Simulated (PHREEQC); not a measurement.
0.64 g of hydrous ferric oxide (600 m²/g; 0.2 weak and 0.005 strong sites per Fe, Dzombak-Morel constants, diffuse double layer) in 1 kg of water with 0.05 mol/kgw of an inert sodium salt and 0.48 mmol/kgw ZnSO4, 0.11 mmol/kgw ZnCl2 and 1.3 mmol/kgw NaAsO2, at 25 °C; the pH is set by adding NaOH or the inert anion's acid. The system is closed to oxygen. No CO2 enters from the air. Nothing may precipitate in this run.

Base run: PHREEQC, ion-association model, wateq4f.dat. Each further column changes one thing. The table gives As sorbed (%).

| pH | base | background salt from 0.05 to 0.005 mol/kgw |
|---|---|---|
| 4 | 64.3 | 64.2 |
| 5.5 | 91.3 | 91.6 |
| 6.5 | 95.0 | 95.1 |
| 8 | 86.4 | 85.4 |
| 9.5 | 60.6 | 61.1 |
| 10.5 | 31.1 | 33.3 |
| 12 | 2.7 | 3.6 |

In at least one series the solution becomes supersaturated in solids that the run did not let form, among them Zn(OH)2-e, Zn4(OH)6SO4, Zn5(OH)8Cl2.
